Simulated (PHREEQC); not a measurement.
Part of a PHREEQC output (ion-association model, wateq4f.dat) (species under 1e-09 mol/kgw left out):

```
Initial solution 1.

-----------------------------Solution composition------------------------------

	Elements           Molality       Moles

	Br                8.100e-03   8.100e-03
	Mn(2)             5.200e-05   5.200e-05
	N(-3)             8.100e-03   8.100e-03
	S(6)              5.200e-05   5.200e-05

----------------------------Description of solution----------------------------

                                       pH  =   5.707      Charge balance
                                       pe  =   4.000
                        Activity of water  =   1.000
                 Ionic strength (mol/kgw)  =   8.300e-03
                       Mass of water (kg)  =   1.000e+00
                 Total alkalinity (eq/kg)  =   1.270e-18
                       Temperature (°C)  =  25.00
                  Electrical balance (eq)  =  -4.689e-18
 Percent error, 100*(Cat-|An|)/(Cat+|An|)  =  -0.00
                               Iterations  =   6
                                  Total H  = 1.110448e+02
                                  Total O  = 5.550642e+01

----------------------------Distribution of species----------------------------

                                               Log       Log       Log    mole V
   Species          Molality    Activity  Molality  Activity     Gamma  cm³/mol

   H+              2.136e-06   1.963e-06    -5.670    -5.707    -0.037      0.00
   OH-             5.617e-09   5.098e-09    -8.251    -8.293    -0.042     (0)
   H2O             5.551e+01   9.997e-01     1.744    -0.000     0.000     18.07
Br            8.100e-03
   Br-             8.100e-03   7.365e-03    -2.092    -2.133    -0.041     (0)
Mn(2)         5.200e-05
   Mn+2            5.179e-05   3.603e-05    -4.286    -4.443    -0.158     (0)
   MnSO4           2.128e-07   2.132e-07    -6.672    -6.671     0.001     (0)
N(-3)         8.100e-03
   NH4+            8.094e-03   7.360e-03    -2.092    -2.133    -0.041     (0)
   NH4SO4-         3.462e-06   3.155e-06    -5.461    -5.501    -0.040     (0)
   NH3             2.137e-06   2.137e-06    -5.670    -5.670     0.000     (0)
S(6)          5.200e-05
   SO4-2           4.832e-05   3.327e-05    -4.316    -4.478    -0.162     (0)
   NH4SO4-         3.462e-06   3.155e-06    -5.461    -5.501    -0.040     (0)
   MnSO4           2.128e-07   2.132e-07    -6.672    -6.671     0.001     (0)
   HSO4-           6.979e-09   6.351e-09    -8.156    -8.197    -0.041     (0)

------------------------------Saturation indices-------------------------------

  Phase               SI** log IAP   log K(298 K,   1 atm)

  Birnessite      -17.22     26.38   43.60  MnO2
  H2(g)           -19.41    -22.56   -3.15  H2
  H2O(g)           -1.51     -0.00    1.51  H2O
  Hausmannite     -20.70     40.33   61.03  Mn3O4
  Manganite        -8.66     16.68   25.34  MnOOH
  MnSO4           -11.59     -8.92    2.67  MnSO4
  NH3(g)           -7.44     -5.67    1.77  NH3
  Nsutite         -16.18     26.38   42.56  MnO2
  O2(g)           -44.36    -47.25   -2.89  O2
  Pyrochroite      -8.23      6.97   15.20  Mn(OH)2
  Pyrolusite      -15.00     26.38   41.38  MnO2

**For a gas, SI = log10(fugacity). Fugacity = pressure * phi / 1 atm.
  For ideal gases, phi = 1.
```

Q: What share of the S does its main species hold, and what mean charge does dissolved S carry?

A: SO4-2 holds 93 % of the S; over all its species the charge per S is -1.93.

This is a speciation only: nothing precipitates in the calculation. Rows of some solids may be left out of the saturation table. The pe isn't typed and stays at its default of 4, so the indices of metals, sulfur and redox gases mean little.
